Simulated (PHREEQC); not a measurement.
Synthetic water in mg/kgw, 55 °C, pH 6.28, pe -1.5:

```csv
constituent,mg/kgw
Na,1.64
K,0.0638
Ca,1.05
Mg,0.0436
Cl,3.75
S(6) as SO4,0.0922
Alkalinity as HCO3,1.2
Li,0.000106
Zn,0.00411
Br,0.0503
Fe(2),0.0574
Ba,0.00471
Sr,0.00824
```

Cl is adjusted to close the charge balance.
Valence states are taken as typed.

Equilibrium calculation in PHREEQC: ion-association model, phreeqc.dat.

```tsv
quantity	before	after
CO2 (mol/kgw)	2.00e-5	2.39e-5
CaHCO3+ (mol/kgw)	8.16e-9	9.67e-9
CaSO4 (mol/kgw)	4.81e-9	5.78e-9
FeOH+ (mol/kgw)	4.50e-9	3.07e-8
CO3-2 (mol/kgw)	2.79e-9	2.84e-9
FeHCO3+ (mol/kgw)	1.92e-9	1.80e-9
SI of Siderite (FeCO3)	-3.54	-3.39
SI of Barite (BaSO4)	-3.93	-4.06
```

Problem. Name the change that produced these shifts.
A) Ba from 0.00471 to 0.0141 mg/kgw
B) temperature from 55 to 90 °C at the same typed pH
C) Fe(2) from 0.0574 to 0.172 mg/kgw
D) pH from 6.28 to 5.78 at the same alkalinity

Solution. B, temperature from 55 to 90 °C at the same typed pH

This is a speciation only: nothing precipitates in the calculation. Constants without temperature data keep their 25 °C values here.
